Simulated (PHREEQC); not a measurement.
PHREEQC input (ion-association model, phreeqc.dat):

```
SOLUTION 1
  temp 60
  units mol/kgw
  pH 7 charge
  N(5) 0.0074
  Pb 0.0037
  S(6) 3.5e-05
  Cl 0.0026
  Na 0.0026
END
```

Output (species under 1e-10 mol/kgw left out):

```
Initial solution 1.

-----------------------------Solution composition------------------------------

	Elements           Molality       Moles

	Cl                2.600e-03   2.600e-03
	N(5)              7.400e-03   7.400e-03
	Na                2.600e-03   2.600e-03
	Pb                3.700e-03   3.700e-03
	S(6)              3.500e-05   3.500e-05

----------------------------Description of solution----------------------------

                                       pH  =   4.197      Charge balance
                                       pe  =   4.000
    Specific Conductance (µS/cm,  60°C)  = 2191
                        Density (g/cm³)  =   0.98433
                               Volume (L)  =   1.01732
                        Activity of water  =   1.000
                 Ionic strength (mol/kgw)  =   1.261e-02
                       Mass of water (kg)  =   1.000e+00
                 Total alkalinity (eq/kg)  =  -7.000e-05
                       Temperature (°C)  =  60.00
                  Electrical balance (eq)  =   7.150e-14
 Percent error, 100*(Cat-|An|)/(Cat+|An|)  =   0.00
                               Iterations  =   7
                                  Total H  = 1.110125e+02
                                  Total O  = 5.552856e+01

----------------------------Distribution of species----------------------------

                                               Log       Log       Log    mole V
   Species          Molality    Activity  Molality  Activity     Gamma  cm³/mol

   H+              7.053e-05   6.347e-05    -4.152    -4.197    -0.046      0.00
   OH-             1.723e-09   1.521e-09    -8.764    -8.818    -0.054     -3.83
   H2O             5.551e+01   9.997e-01     1.744    -0.000     0.000     18.32
Cl            2.600e-03
   Cl-             2.231e-03   1.971e-03    -2.652    -2.705    -0.054     18.16
   PbCl+           3.683e-04   3.259e-04    -3.434    -3.487    -0.053      8.85
   PbCl2           5.655e-07   5.672e-07    -6.248    -6.246     0.001     36.87
   PbCl3-          1.217e-09   1.077e-09    -8.915    -8.968    -0.053     68.58
N(5)          7.400e-03
   NO3-            7.198e-03   6.340e-03    -2.143    -2.198    -0.055     31.67
   PbNO3+          2.024e-04   1.792e-04    -3.694    -3.747    -0.053     (0)
Na            2.600e-03
   Na+             2.600e-03   2.306e-03    -2.585    -2.637    -0.052     -0.16
   NaSO4-          2.044e-07   1.818e-07    -6.690    -6.740    -0.051     12.19
Pb            3.700e-03
   Pb+2            3.114e-03   1.911e-03    -2.507    -2.719    -0.212    -15.86
   PbCl+           3.683e-04   3.259e-04    -3.434    -3.487    -0.053      8.85
   PbNO3+          2.024e-04   1.792e-04    -3.694    -3.747    -0.053     (0)
   PbSO4           1.381e-05   1.386e-05    -4.860    -4.858     0.001     (0)
   PbOH+           6.630e-07   5.868e-07    -6.178    -6.231    -0.053     (0)
   PbCl2           5.655e-07   5.672e-07    -6.248    -6.246     0.001     36.87
   Pb2OH+3         7.534e-08   2.510e-08    -7.123    -7.600    -0.477     (0)
   Pb(SO4)2-2      1.528e-09   9.377e-10    -8.816    -9.028    -0.212     (0)
   PbCl3-          1.217e-09   1.077e-09    -8.915    -8.968    -0.053     68.58
S(6)          3.500e-05
   SO4-2           2.077e-05   1.290e-05    -4.683    -4.890    -0.207     16.42
   PbSO4           1.381e-05   1.386e-05    -4.860    -4.858     0.001     (0)
   HSO4-           2.117e-07   1.874e-07    -6.674    -6.727    -0.053     41.48
   NaSO4-          2.044e-07   1.818e-07    -6.690    -6.740    -0.051     12.19
   Pb(SO4)2-2      1.528e-09   9.377e-10    -8.816    -9.028    -0.212     (0)

------------------------------Saturation indices-------------------------------

  Phase               SI** log IAP   log K(333 K,   1 atm)

  Anglesite         0.02     -7.61   -7.62  PbSO4
  H2(g)           -16.54    -19.68   -3.14  H2
  H2O(g)           -0.71     -0.00    0.71  H2O
  Halite           -6.94     -5.34    1.60  NaCl
  O2(g)           -39.85    -42.91   -3.06  O2
  Pb(OH)2          -1.40      5.68    7.07  Pb(OH)2

**For a gas, SI = log10(fugacity). Fugacity = pressure * phi / 1 atm.
  For ideal gases, phi = 1.
```

Precipitation was switched off in this run. Species that the database lacks are ignored. Away from 25 °C the constants follow the database's enthalpies or fits; those with neither stay at their 25 °C values. Rows of some solids may be left out of the saturation table. The pe isn't typed and stays at its default of 4, so the indices of metals, sulfur and redox gases mean little. The printed conductance leaves out ions that have no diffusion coefficient in the database. Solids whose constants lack an enthalpy keep their 25 °C log K in the table.
